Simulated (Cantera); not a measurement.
**Reactions in the system C-Cl-Ti**

Standard-state values (1 bar) from the NASA 1993 polynomials, evaluated with Cantera. Values are per mole of reaction as written; species without (g) are pure solids or liquids, kept so even where they would boil at 1 bar. TiC: taken at fixed stoichiometry.

TiCl₄ + C ⇌ CCl₄(g) + Ti

```tsv
T (K)	ΔH° (kJ)	ΔS° (J/K)	ΔG° (kJ)	log10 K
350	706.1	75.7	679.6	-101.43
375	705.1	72.8	677.8	-94.41
400	704.1	70.2	676.0	-88.27
425	703.1	67.8	674.3	-82.87
450	702.1	65.5	672.6	-78.07
475	701.1	63.5	671.0	-73.79
500	700.2	61.5	669.4	-69.93
```

C + TiCl₂ ⇌ 2 Cl(g) + TiC

```
T (K)  ΔH° (kJ)  ΔS° (J/K)  ΔG° (kJ)  log10 K
-----  --------  ---------  --------  -------
350       574.0      261.5     482.4   -72.00
375       574.0      261.5     475.9   -66.29
400       574.0      261.5     469.4   -61.29
425       574.0      261.5     462.8   -56.88
450       574.0      261.5     456.3   -52.96
475       574.0      261.5     449.8   -49.46
500       574.0      261.5     443.2   -46.30
```

4 TiCl₃ + 7 C ⇌ 4 TiC + 3 CCl₄(g)

| T (K) | ΔH° (kJ) | ΔS° (J/K) | ΔG° (kJ) | log10 K |
|---|---|---|---|---|
| 350 | 1860.3 | 419.0 | 1713.7 | -255.75 |
| 375 | 1859.1 | 415.7 | 1703.2 | -237.24 |
| 400 | 1858.0 | 412.9 | 1692.9 | -221.06 |
| 425 | 1857.0 | 410.4 | 1682.6 | -206.79 |
| 450 | 1856.1 | 408.3 | 1672.4 | -194.12 |
| 475 | 1855.2 | 406.3 | 1662.2 | -182.78 |
| 500 | 1854.3 | 404.5 | 1652.0 | -172.58 |
